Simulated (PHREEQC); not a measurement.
Solution (87 °C): 0.055 mol/kgw NaCl, 5e-05 mol/kgw K2HPO4 and 0.064 mol/kgw H2SO4. It is in equilibrium with CO2 at log p = -3.5 (atm). Otherwise closed; pH follows from the charge balance.

All values are PHREEQC results (ion-association model, wateq4f.dat), not measurements.

```yaml
pH: 1.26
ionic_strength: 0.130 mol/kgw
total_alkalinity: -128 meq/kg
```

```json
[
 {"species": "H+", "molality": "0.0698", "activity": "0.0555", "log γ": "-0.100"},
 {"species": "HSO4-", "molality": "0.0581", "activity": "0.0426", "log γ": "-0.135"},
 {"species": "Cl-", "molality": "0.0550", "activity": "0.0394", "log γ": "-0.144"},
 {"species": "Na+", "molality": "0.0544", "activity": "0.0403", "log γ": "-0.131"},
 {"species": "SO4-2", "molality": "0.00527", "activity": "0.00158", "log γ": "-0.524"},
 {"species": "NaSO4-", "molality": "0.000588", "activity": "0.000440", "log γ": "-0.126"},
 {"species": "K+", "molality": "9.75e-5", "activity": "6.99e-5", "log γ": "-0.144"},
 {"species": "H3PO4", "molality": "4.58e-5", "activity": "4.72e-5", "log γ": "0.013"},
 {"species": "H2PO4-", "molality": "4.19e-6", "activity": "3.13e-6", "log γ": "-0.126"}
]
```

Precipitation was switched off in this run. Species that the database lacks are ignored. H3PO4, which wateq4f.dat lacks, is added to it with the constant of phreeqc.dat. Constants without temperature data keep their 25 °C values here.
